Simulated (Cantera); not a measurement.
A perfectly stirred reactor is fed with C₂H₆ : O₂ : N₂ = 1 : 3.8 : 14.3 (molar parts), equivalence ratio 0.92, at 1500000 Pa; it is adiabatic with a 725 K inlet, and is followed from long to short residence time, starting on the burning branch (τ in s: 0.13, 0.063, 0.031, 0.015, 0.0075, 0.0037, 0.0018, 0.00088, 0.00043, 0.00021, 0.0001, 5.1e-05, 2.5e-05).

Detailed kinetics in Cantera: GRI-Mech 3.0 (53 species, 325 reactions). The pressure lies above the range GRI-Mech 3.0 was tuned for (to about 10 atm).

### Question
What does this change do: pressure from 1500000 Pa to 510000 Pa?

### Answer
```json
[
 {"quantity": "blow-out, bracketed by the residence times tried", "before": "burning at 25.0 µs, the shortest tried", "after": "burning at 25.0 µs, the shortest tried"},
 {"quantity": "x(C₂H₆) at τ = 0.130 s", "before": "9.12e-9", "after": "1.99e-8"},
 {"quantity": "x(O₂) at τ = 0.130 s", "before": "0.0154", "after": "0.0168"},
 {"quantity": "x(H) at τ = 0.130 s", "before": "0.000261", "after": "0.000472"},
 {"quantity": "x(C₂H₂) at τ = 0.130 s", "before": "4.18e-8", "after": "7.20e-8"},
 {"quantity": "x(HCO) at τ = 0.130 s", "before": "4.89e-9", "after": "6.45e-9"},
 {"quantity": "x(C₂H₆) at τ = 1.80 ms", "before": "6.29e-7", "after": "1.36e-6"},
 {"quantity": "x(O₂) at τ = 1.80 ms", "before": "0.0177", "after": "0.0204"},
 {"quantity": "x(H) at τ = 1.80 ms", "before": "0.000323", "after": "0.000778"},
 {"quantity": "x(C₂H₂) at τ = 1.80 ms", "before": "2.53e-6", "after": "3.61e-6"},
 {"quantity": "x(HCO) at τ = 1.80 ms", "before": "7.87e-8", "after": "2.22e-7"}
]
```
